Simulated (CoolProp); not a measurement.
A single-stage vapour-compression cycle with the fluid: evaporating at 309.15 K (dew point), condensing at 364.15 K (bubble point), superheat 8 K, subcooling 2 K, compressor efficiency 0.6, no pressure losses. The same conditions are run with several fluids, on thermodynamics alone (safety and materials aside).

Computed with CoolProp (reference Helmholtz-energy equation of state of each fluid (ammonia: Gao 2020; R1336mzz(E): Akasaka 2023; R21: Platzer 1990; isohexane: Lemmon 2006; CF3OCH3 (HFE-143m): Akasaka 2012; n-hexane: Thol 2019)). The equations of Platzer and Polt are older, rougher fits.

**Question.** Rank ammonia, R1336mzz(E), R21, isohexane, CF3OCH3 (HFE-143m), n-hexane by cooling COP, highest first.

**Answer.** R21 (2.76), n-hexane (2.64), isohexane (2.59), ammonia (2.52), R1336mzz(E) (2.19), CF3OCH3 (HFE-143m) (1.97)

```
fluid               pressure ratio  discharge temperature (K)  refrigerating effect (kJ/kg)  volumetric capacity (kJ/m³)
------------------  --------------  -------------------------  ----------------------------  ---------------------------
ammonia                       3.76                      473.5                           863                         8870
R1336mzz(E)                   4.38                      372.4                          75.1                         1440
R21                           4.20                      420.3                           170                         1850
isohexane                     5.63                      368.1                           225                          330
CF3OCH3 (HFE-143m)            3.55                      384.1                          86.6                         3100
n-hexane                      6.10                      370.2                           243                          258
```
